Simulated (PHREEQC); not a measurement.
Part of a PHREEQC output (ion-association model, wateq4f.dat) (species under 1e-09 mol/kgw left out):

```
Initial solution 1.

-----------------------------Solution composition------------------------------

	Elements           Molality       Moles

	Cu(2)             1.100e-01   1.100e-01
	K                 4.400e-03   4.400e-03
	S(6)              1.122e-01   1.122e-01
	Tma               1.200e-03   1.200e-03

----------------------------Description of solution----------------------------

                                       pH  =   5.389      Charge balance
                                       pe  =   4.000
                        Activity of water  =   0.997
                 Ionic strength (mol/kgw)  =   2.357e-01
                       Mass of water (kg)  =   1.000e+00
                 Total alkalinity (eq/kg)  =   1.200e-03
                       Temperature (°C)  =   9.70
                  Electrical balance (eq)  =  -4.040e-12
 Percent error, 100*(Cat-|An|)/(Cat+|An|)  =  -0.00
                               Iterations  =   8
                                  Total H  = 1.110137e+02
                                  Total O  = 5.595623e+01

----------------------------Distribution of species----------------------------

                                               Log       Log       Log    mole V
   Species          Molality    Activity  Molality  Activity     Gamma  cm³/mol

   H+              5.132e-06   4.080e-06    -5.290    -5.389    -0.100      0.00
   H2O             5.551e+01   9.970e-01     1.744    -0.001     0.000     18.02
Cu(2)         1.100e-01
   Cu+2            5.642e-02   1.802e-02    -1.249    -1.744    -0.496     (0)
   CuSO4           5.239e-02   5.531e-02    -1.281    -1.257     0.024     (0)
   Cu2(OH)2+2      5.537e-04   1.712e-04    -3.257    -3.767    -0.510     (0)
   CuOH+           6.192e-05   4.405e-05    -4.208    -4.356    -0.148     (0)
   Cu(OH)2         2.130e-05   2.249e-05    -4.672    -4.648     0.024     (0)
K             4.400e-03
   K+              4.056e-03   2.859e-03    -2.392    -2.544    -0.152     (0)
   KSO4-           3.438e-04   2.547e-04    -3.464    -3.594    -0.130     (0)
S(6)          1.122e-01
   SO4-2           5.946e-02   1.680e-02    -1.226    -1.775    -0.549     (0)
   CuSO4           5.239e-02   5.531e-02    -1.281    -1.257     0.024     (0)
   KSO4-           3.438e-04   2.547e-04    -3.464    -3.594    -0.130     (0)
   HSO4-           6.754e-06   4.881e-06    -5.170    -5.312    -0.141     (0)
Tma           1.200e-03
   Tma+            1.200e-03   8.536e-04    -2.921    -3.069    -0.148     (0)

------------------------------Saturation indices-------------------------------

  Phase               SI** log IAP   log K(282 K,   1 atm)

  Antlerite         6.26     14.55    8.29  Cu3(OH)4SO4
  Brochantite       8.24     23.58   15.34  Cu4(OH)6SO4
  Chalcanthite     -0.83     -3.53   -2.70  CuSO4:5H2O
  Cu(OH)2          -0.21      9.03    9.24  Cu(OH)2
  CuOCuSO4         -7.43      5.51   12.94  CuO:CuSO4
  CuSO4            -7.25     -3.52    3.73  CuSO4
  H2(g)           -18.78    -21.86   -3.08  H2
  H2O(g)           -1.93     -0.00    1.93  H2O
  Langite           5.22     23.58   18.36  Cu4(OH)6SO4:H2O
  O2(g)           -51.11    -53.87   -2.76  O2
  Tenorite          0.81      9.03    8.22  CuO

**For a gas, SI = log10(fugacity). Fugacity = pressure * phi / 1 atm.
  For ideal gases, phi = 1.
```

Question: What share of the K does its main species hold, and what mean charge does dissolved K carry?

Answer: K+ holds 92 % of the K; over all its species the charge per K is 0.84.

This is a speciation only: nothing precipitates in the calculation. Examples of supersaturated solids here: Tenorite (slow to form). Others may be too. (CH3)4N+ isn't in the database: it is added as a free cation with an ion size of 4 Å. At this temperature some constants are extrapolated from 25 °C, and those without enthalpy data are left unchanged. Rows of some solids may be left out of the saturation table. The pe isn't typed and stays at its default of 4, so the indices of metals, sulfur and redox gases mean little. Solids whose constants lack an enthalpy keep their 25 °C log K in the table.
